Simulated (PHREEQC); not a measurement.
KI is added in steps, without added water, to 1 kg of water holding 0.17 mol/kgw CdCl2, 0.037 mol/kgw NaCl and 0.022 mol/kgw HCl, at 25 °C. Oxygen is held at 0.21 atm. CO2 is held at log p = -3.4 (atm). Only these solids could form: Cd(OH)2, Otavite, CdOHCl, Halite, Nahcolite, Natron.

Base run: PHREEQC, ion-association model, wateq4f.dat. Each further column changes one thing. The table gives pH.

```json
[
 {"KI added (mol)": "0", "base": "1.76", "HCl replaced by CaCl2 at the same molality": "5.25", "diluted 2-fold with water": "2.05", "HCl left out": "5.24", "no solid may form": "1.76"},
 {"KI added (mol)": "0.015", "base": "1.76", "HCl replaced by CaCl2 at the same molality": "5.26", "diluted 2-fold with water": "2.05", "HCl left out": "5.25", "no solid may form": "1.76"},
 {"KI added (mol)": "0.03", "base": "1.76", "HCl replaced by CaCl2 at the same molality": "5.27", "diluted 2-fold with water": "2.05", "HCl left out": "5.26", "no solid may form": "1.76"},
 {"KI added (mol)": "0.045", "base": "1.76", "HCl replaced by CaCl2 at the same molality": "5.27", "diluted 2-fold with water": "2.05", "HCl left out": "5.27", "no solid may form": "1.76"},
 {"KI added (mol)": "0.06", "base": "1.76", "HCl replaced by CaCl2 at the same molality": "5.28", "diluted 2-fold with water": "2.05", "HCl left out": "5.28", "no solid may form": "1.76"},
 {"KI added (mol)": "0.075", "base": "1.76", "HCl replaced by CaCl2 at the same molality": "5.29", "diluted 2-fold with water": "2.06", "HCl left out": "5.29", "no solid may form": "1.76"},
 {"KI added (mol)": "0.09", "base": "1.76", "HCl replaced by CaCl2 at the same molality": "5.30", "diluted 2-fold with water": "2.06", "HCl left out": "5.30", "no solid may form": "1.76"},
 {"KI added (mol)": "0.11", "base": "1.76", "HCl replaced by CaCl2 at the same molality": "5.31", "diluted 2-fold with water": "2.06", "HCl left out": "5.31", "no solid may form": "1.76"},
 {"KI added (mol)": "0.125", "base": "1.77", "HCl replaced by CaCl2 at the same molality": "5.32", "diluted 2-fold with water": "2.06", "HCl left out": "5.31", "no solid may form": "1.77"},
 {"KI added (mol)": "0.14", "base": "1.77", "HCl replaced by CaCl2 at the same molality": "5.32", "diluted 2-fold with water": "2.06", "HCl left out": "5.32", "no solid may form": "1.77"},
 {"KI added (mol)": "0.155", "base": "1.77", "HCl replaced by CaCl2 at the same molality": "5.33", "diluted 2-fold with water": "2.06", "HCl left out": "5.33", "no solid may form": "1.77"},
 {"KI added (mol)": "0.17", "base": "1.77", "HCl replaced by CaCl2 at the same molality": "5.34", "diluted 2-fold with water": "2.06", "HCl left out": "5.34", "no solid may form": "1.77"},
 {"KI added (mol)": "0.185", "base": "1.77", "HCl replaced by CaCl2 at the same molality": "5.34", "diluted 2-fold with water": "2.06", "HCl left out": "5.35", "no solid may form": "1.77"},
 {"KI added (mol)": "0.2", "base": "1.77", "HCl replaced by CaCl2 at the same molality": "5.35", "diluted 2-fold with water": "2.06", "HCl left out": "5.35", "no solid may form": "1.77"}
]
```

 Solids allowed in the column 'HCl replaced by CaCl2 at the same molality': Calcite, Portlandite, Cd(OH)2, Otavite, CdOHCl, Halite, Nahcolite, Natron.
